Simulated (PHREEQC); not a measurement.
Part of a PHREEQC output (ion-association model, phreeqc.dat) (species under 1e-09 mol/kgw left out):

```
Initial solution 1.

-----------------------------Solution composition------------------------------

	Elements           Molality       Moles

	Ca                2.179e-03   2.179e-03
	Cl                4.825e-04   4.825e-04
	K                 2.840e-04   2.840e-04
	Mg                5.184e-04   5.184e-04
	Na                1.788e-03   1.788e-03
	O(0)              3.257e-05   3.257e-05
	S(6)              1.812e-03   1.812e-03

----------------------------Description of solution----------------------------

                                       pH  =   3.830
                                       pe  =   9.200
    Specific Conductance (µS/cm,  25°C)  = 641
                        Density (g/cm³)  =   0.99740
                               Volume (L)  =   1.00296
                        Activity of water  =   1.000
                 Ionic strength (mol/kgw)  =   9.101e-03
                       Mass of water (kg)  =   1.000e+00
                 Total alkalinity (eq/kg)  =  -1.776e-04
                       Temperature (°C)  =  25.00
                  Electrical balance (eq)  =   3.538e-03
 Percent error, 100*(Cat-|An|)/(Cat+|An|)  =  33.80
                               Iterations  =   4
                                  Total H  = 1.110126e+02
                                  Total O  = 5.551350e+01

---------------------------------Redox couples---------------------------------

	Redox couple             pe  Eh (volts)

	O(-2)/O(0)          16.4932      0.9757

----------------------------Distribution of species----------------------------

                                               Log       Log       Log    mole V
   Species          Molality    Activity  Molality  Activity     Gamma  cm³/mol

   H+              1.614e-04   1.479e-04    -3.792    -3.830    -0.038      0.00
   H2O             5.551e+01   9.999e-01     1.744    -0.000     0.000     18.07
Ca            2.179e-03
   Ca+2            1.943e-03   1.324e-03    -2.711    -2.878    -0.167    -17.94
   CaSO4           2.354e-04   2.359e-04    -3.628    -3.627     0.001      7.50
   CaHSO4+         2.532e-07   2.293e-07    -6.596    -6.640    -0.043     (0)
Cl            4.825e-04
   Cl-             4.825e-04   4.365e-04    -3.317    -3.360    -0.044     18.13
K             2.840e-04
   K+              2.820e-04   2.550e-04    -3.550    -3.593    -0.044      9.06
   KSO4-           1.976e-06   1.796e-06    -5.704    -5.746    -0.042     34.16
Mg            5.184e-04
   Mg+2            4.467e-04   3.061e-04    -3.350    -3.514    -0.164    -21.63
   MgSO4           7.176e-05   7.191e-05    -4.144    -4.143     0.001      5.84
Na            1.788e-03
   Na+             1.779e-03   1.614e-03    -2.750    -2.792    -0.042     -1.39
   NaSO4-          8.922e-06   8.107e-06    -5.050    -5.091    -0.042     14.29
O(0)          3.257e-05
   O2              1.629e-05   1.632e-05    -4.788    -4.787     0.001     30.40
S(6)          1.812e-03
   SO4-2           1.478e-03   1.002e-03    -2.830    -2.999    -0.169     14.75
   CaSO4           2.354e-04   2.359e-04    -3.628    -3.627     0.001      7.50
   MgSO4           7.176e-05   7.191e-05    -4.144    -4.143     0.001      5.84
   HSO4-           1.591e-05   1.441e-05    -4.798    -4.841    -0.043     40.34
   NaSO4-          8.922e-06   8.107e-06    -5.050    -5.091    -0.042     14.29
   KSO4-           1.976e-06   1.796e-06    -5.704    -5.746    -0.042     34.16
   CaHSO4+         2.532e-07   2.293e-07    -6.596    -6.640    -0.043     (0)

------------------------------Saturation indices-------------------------------

  Phase               SI** log IAP   log K(298 K,   1 atm)

  Gypsum           -1.30     -5.88   -4.58  CaSO4:2H2O
  H2(g)           -26.11    -29.21   -3.10  H2
  H2O(g)           -1.50     -0.00    1.50  H2O
  Halite           -7.72     -6.15    1.57  NaCl
  O2(g)            -1.89     -4.79   -2.89  O2
  Sylvite          -7.85     -6.95    0.90  KCl

**For a gas, SI = log10(fugacity). Fugacity = pressure * phi / 1 atm.
  For ideal gases, phi = 1.
```

Task: What share of the Mg does its main species hold, and what mean charge does dissolved Mg carry?

Result: Mg+2 holds 86 % of the Mg; over all its species the charge per Mg is 1.72.

No solid was allowed to form. Complexes and solids missing from the database can't appear. Rows of some solids may be left out of the saturation table.
